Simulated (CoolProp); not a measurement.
R1234ze(Z) at 293.15 K and 0.0797 MPa is throttled through a valve to 0.0501 MPa with no heat exchange. Each further row changes one setting.

Values from CoolProp's reference Helmholtz-energy equation of state, Akasaka 2019.

| case | temperature change (K) | final density (kg/m³) |
|---|---|---|
| as stated | -1.3 | ___ |
| outlet pressure 0.015 MPa | -2.8 | ___ |
| outlet pressure 0.0651 MPa | -0.6 | ___ |

### Question
Some entries are withheld; supply them.

### Answer

- as stated, final density (kg/m³): 2.41
- outlet pressure 0.015 MPa, final density (kg/m³): 0.713
- outlet pressure 0.0651 MPa, final density (kg/m³): 3.14
